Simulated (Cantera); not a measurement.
**Dilute partial oxidation**

An isothermal, constant-pressure homogeneous reactor starts with C2H6 : O2 : N2 = 0.0064 : 0.036 : 1 (molar parts), equivalence ratio 0.62, at 1550 K and 1.00 bar.

Detailed kinetics in Cantera: GRI-Mech 3.0 (53 species, 325 reactions). The temperature is held fixed by assumption; the heat of reaction is taken as removed at once.

| t (s) | x C2H6 | x O2 | x NO | x CH4 | x C2H2 | x OH |
|---|---|---|---|---|---|---|
| 1.00e-5 | 0.00604 | 0.0345 | <1e-12 | 2.90e-6 | 1.11e-9 | 1.21e-6 |
| 2.78e-5 | 0.00559 | 0.0344 | 7.43e-11 | 2.37e-5 | 7.01e-7 | 2.06e-5 |
| 7.74e-5 | 0.00151 | 0.0316 | 2.52e-8 | 0.000283 | 0.000209 | 0.000162 |
| 0.000215 | <1e-12 | 0.0166 | 3.00e-6 | 4.33e-10 | <1e-12 | 0.00123 |
| 0.000600 | <1e-12 | 0.0143 | 7.10e-6 | <1e-12 | <1e-12 | 0.00105 |
| 0.00167 | <1e-12 | 0.0133 | 9.14e-6 | <1e-12 | <1e-12 | 0.000600 |
| 0.00464 | <1e-12 | 0.0130 | 9.51e-6 | <1e-12 | <1e-12 | 0.000269 |
| 0.0129 | <1e-12 | 0.0130 | 9.61e-6 | <1e-12 | <1e-12 | 0.000115 |
| 0.0360 | <1e-12 | 0.0130 | 9.64e-6 | <1e-12 | <1e-12 | 5.35e-5 |
| 0.100 | <1e-12 | 0.0130 | 9.66e-6 | <1e-12 | <1e-12 | 3.07e-5 |
| 0.278 | <1e-12 | 0.0130 | 9.67e-6 | <1e-12 | <1e-12 | 2.57e-5 |
| 0.775 | <1e-12 | 0.0130 | 9.69e-6 | <1e-12 | <1e-12 | 2.55e-5 |
| 2.16 | <1e-12 | 0.0130 | 9.74e-6 | <1e-12 | <1e-12 | 2.55e-5 |
| 6.00 | <1e-12 | 0.0130 | 9.89e-6 | <1e-12 | <1e-12 | 2.55e-5 |
x: mole fraction; the columns are a selection and need not sum to one.

Equilibrium at this temperature and pressure: C2H6 <1e-12, O2 0.0128, NO 0.000423, CH4 <1e-12, C2H2 <1e-12, OH 2.54e-5 (gas phase only).
